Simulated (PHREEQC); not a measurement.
Solution (25 °C): 0.0079 mol/kgw HF, 0.0033 mol/kgw NH4HF2 and 0.16 mol/kgw H3PO4. It is in equilibrium with CO2 at log p = -1 (atm). Otherwise closed; pH follows from the charge balance.

Computed with PHREEQC (ion-association model, phreeqc.dat).

```csv
quantity,before,after
pH,1.55,1.66
H3PO4 (mol/kgw),0.124,0.114
HF (mol/kgw),0.0141,0.0138
F- (mol/kgw),0.000401,0.000575
```

Task: Name the change that produced these shifts.
A. H3PO4 from 0.16 to 0.144 mol/kgw
B. temperature from 25 to 35 °C
C. 0.18 mol/kgw TMAH added
D. 0.036 mol/kgw Na2SO4 added

Result: D, 0.036 mol/kgw Na2SO4 added

Precipitation was switched off in this run.
